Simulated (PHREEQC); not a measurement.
PHREEQC input (Pitzer model, pitzer.dat):

```
SOLUTION 1
  temp 20
  units mol/kgw
  pH 7 charge
  C(4) 0.0051
  K 0.2951
END
```

Output (species under 1e-08 mol/kgw left out):

```
Initial solution 1.

-----------------------------Solution composition------------------------------

	Elements           Molality       Moles

	C(4)              5.100e-03   5.100e-03
	K                 2.951e-01   2.951e-01

----------------------------Description of solution----------------------------

                                       pH  =  13.509      Charge balance
                                       pe  =   4.000
    Specific Conductance (µS/cm,  20°C)  = 53026
                        Density (g/cm³)  =   1.01313
                               Volume (L)  =   1.00351
                        Activity of water  =   0.990
                 Ionic strength (mol/kgw)  =   3.002e-01
                       Mass of water (kg)  =   1.000e+00
                 Total alkalinity (eq/kg)  =   2.951e-01
                       Total CO2 (mol/kg)  =   5.100e-03
                       Temperature (°C)  =  20.00
                  Electrical balance (eq)  =   3.748e-13
 Percent error, 100*(Cat-|An|)/(Cat+|An|)  =   0.00
                               Iterations  =  15
                         Gamma iterations  =   3
                      Osmotic coefficient  =   0.93968
                         Density of water  =   0.99820
                                  Total H  = 1.112973e+02
                                  Total O  = 5.580642e+01

----------------------------Distribution of species----------------------------

                                                    MacInnes  MacInnes
                                MacInnes       Log       Log       Log    mole V
   Species          Molality    Activity  Molality  Activity     Gamma  cm³/mol

   OH-             2.849e-01   2.191e-01    -0.545    -0.659    -0.114     -3.54
   H2O             5.551e+01   9.901e-01     1.744    -0.004     0.000     18.05
C(4)          5.100e-03
   CO3-2           5.099e-03   1.267e-03    -2.293    -2.897    -0.605     -2.26
   HCO3-           1.352e-06   9.533e-07    -5.869    -6.021    -0.152     25.33
K             2.951e-01
   K+              2.951e-01   2.112e-01    -0.530    -0.675    -0.145      9.25

------------------------------Saturation indices-------------------------------

  Phase               SI** log IAP   log K(293 K,   1 atm)

  CO2(g)          -11.75    -13.15   -1.41  CO2
  H2O(g)           -1.64     -0.00    1.63  H2O
  Kalicinite       -7.14    -17.08   -9.94  KHCO3

**For a gas, SI = log10(fugacity). Fugacity = pressure * phi / 1 atm.
  For ideal gases, phi = 1.
```

Precipitation was switched off in this run. Complexes and solids missing from the database can't appear. Rows of some solids may be left out of the saturation table. The pe isn't typed and stays at its default of 4, so the indices of metals, sulfur and redox gases mean little.
